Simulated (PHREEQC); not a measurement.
PHREEQC input (Pitzer model, pitzer.dat):

```
SOLUTION 1
  temp 25
  units mol/kgw
  pH 7 charge
  K 2.2
END
```

Output (species under 1e-12 mol/kgw left out):

```
Initial solution 1.

-----------------------------Solution composition------------------------------

	Elements           Molality       Moles

	K                 2.200e+00   2.200e+00

----------------------------Description of solution----------------------------

                                       pH  =  14.444      Charge balance
                                       pe  =   4.000
    Specific Conductance (µS/cm,  25°C)  = 307354
                        Density (g/cm³)  =   1.09586
                               Volume (L)  =   1.02516
                        Activity of water  =   0.914
                 Ionic strength (mol/kgw)  =   2.200e+00
                       Mass of water (kg)  =   1.000e+00
                 Total alkalinity (eq/kg)  =   2.200e+00
                       Temperature (°C)  =  25.00
                  Electrical balance (eq)  =  -4.129e-09
 Percent error, 100*(Cat-|An|)/(Cat+|An|)  =  -0.00
                               Iterations  =  14
                         Gamma iterations  =   4
                      Osmotic coefficient  =   1.13278
                         Density of water  =   0.99704
                                  Total H  = 1.132124e+02
                                  Total O  = 5.770622e+01

----------------------------Distribution of species----------------------------

                                                    MacInnes  MacInnes
                                MacInnes       Log       Log       Log    mole V
   Species          Molality    Activity  Molality  Activity     Gamma  cm³/mol

   OH-             2.200e+00   2.569e+00     0.342     0.410     0.067     -0.34
   H2O             5.551e+01   9.141e-01     1.744    -0.039     0.000     18.07
K             2.200e+00
   K+              2.200e+00   1.507e+00     0.342     0.178    -0.164     10.43

------------------------------Saturation indices-------------------------------

  Phase               SI** log IAP   log K(298 K,   1 atm)

  H2O(g)           -1.54     -0.04    1.50  H2O

**For a gas, SI = log10(fugacity). Fugacity = pressure * phi / 1 atm.
  For ideal gases, phi = 1.
```

No solid was allowed to form. Species that the database lacks are ignored. In brines, pH and single-ion activities rest on the MacInnes convention. Rows of some solids may be left out of the saturation table. The pe isn't typed and stays at its default of 4, so the indices of metals, sulfur and redox gases mean little.
